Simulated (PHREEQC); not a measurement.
Part of a PHREEQC output (ion-association model, wateq4f.dat) (species under 1e-09 mol/kgw left out):

```
Initial solution 1.

-----------------------------Solution composition------------------------------

	Elements           Molality       Moles

	B                 4.360e-06   4.360e-06
	Ca                1.970e-03   1.970e-03
	Cl                1.980e-03   1.980e-03
	K                 1.940e-04   1.940e-04
	Mg                7.290e-04   7.290e-04
	Na                1.730e-04   1.730e-04
	S(6)              2.240e-03   2.240e-03

----------------------------Description of solution----------------------------

                                       pH  =   3.400
                                       pe  =   9.700
                        Activity of water  =   1.000
                 Ionic strength (mol/kgw)  =   9.374e-03
                       Mass of water (kg)  =   1.000e+00
                 Total alkalinity (eq/kg)  =  -5.065e-04
                       Temperature (°C)  =  40.00
                  Electrical balance (eq)  =  -1.885e-04
 Percent error, 100*(Cat-|An|)/(Cat+|An|)  =  -1.75
                               Iterations  =   4
                                  Total H  = 1.110130e+02
                                  Total O  = 5.551519e+01

----------------------------Distribution of species----------------------------

                                               Log       Log       Log    mole V
   Species          Molality    Activity  Molality  Activity     Gamma  cm³/mol

   H+              4.359e-04   3.981e-04    -3.361    -3.400    -0.039      0.00
   H2O             5.551e+01   9.999e-01     1.744    -0.000     0.000     18.16
B             4.360e-06
   H3BO3           4.360e-06   4.369e-06    -5.361    -5.360     0.001     (0)
Ca            1.970e-03
   Ca+2            1.675e-03   1.124e-03    -2.776    -2.949    -0.173     (0)
   CaSO4           2.939e-04   2.945e-04    -3.532    -3.531     0.001     (0)
   CaHSO4+         9.417e-07   8.495e-07    -6.026    -6.071    -0.045     (0)
Cl            1.980e-03
   Cl-             1.980e-03   1.783e-03    -2.703    -2.749    -0.045     (0)
K             1.940e-04
   K+              1.920e-04   1.729e-04    -3.717    -3.762    -0.045     (0)
   KSO4-           1.979e-06   1.792e-06    -5.703    -5.747    -0.043     (0)
Mg            7.290e-04
   Mg+2            5.776e-04   3.899e-04    -3.238    -3.409    -0.171     (0)
   MgSO4           1.514e-04   1.518e-04    -3.820    -3.819     0.001     (0)
Na            1.730e-04
   Na+             1.719e-04   1.553e-04    -3.765    -3.809    -0.044     (0)
   NaSO4-          1.082e-06   9.791e-07    -5.966    -6.009    -0.043     (0)
S(6)          2.240e-03
   SO4-2           1.721e-03   1.149e-03    -2.764    -2.940    -0.175     (0)
   CaSO4           2.939e-04   2.945e-04    -3.532    -3.531     0.001     (0)
   MgSO4           1.514e-04   1.518e-04    -3.820    -3.819     0.001     (0)
   HSO4-           6.964e-05   6.287e-05    -4.157    -4.202    -0.044     (0)
   KSO4-           1.979e-06   1.792e-06    -5.703    -5.747    -0.043     (0)
   NaSO4-          1.082e-06   9.791e-07    -5.966    -6.009    -0.043     (0)
   CaHSO4+         9.417e-07   8.495e-07    -6.026    -6.071    -0.045     (0)

------------------------------Saturation indices-------------------------------

  Phase               SI** log IAP   log K(313 K,   1 atm)

  Brucite         -12.50      3.39   15.89  Mg(OH)2
  Epsomite         -4.31     -6.35   -2.04  MgSO4:7H2O
  Gypsum           -1.29     -5.89   -4.60  CaSO4:2H2O
  H2(g)           -26.20    -29.41   -3.21  H2
  H2O(g)           -1.14     -0.00    1.14  H2O
  Halite           -8.17     -6.56    1.61  NaCl
  Mirabilite      -10.11    -10.56   -0.45  Na2SO4:10H2O
  O2(g)           -25.96    -28.95   -2.98  O2
  Portlandite     -17.86      3.85   21.71  Ca(OH)2
  Thenardite      -10.36    -10.56   -0.20  Na2SO4

**For a gas, SI = log10(fugacity). Fugacity = pressure * phi / 1 atm.
  For ideal gases, phi = 1.
```

Task: What share of the K does its main species hold, and what mean charge does dissolved K carry?

Result: K+ holds 99 % of the K; over all its species the charge per K is 0.98.

No solid was allowed to form. At this temperature some constants are extrapolated from 25 °C, and those without enthalpy data are left unchanged. Rows of some solids may be left out of the saturation table. Solids whose constants lack an enthalpy keep their 25 °C log K in the table.
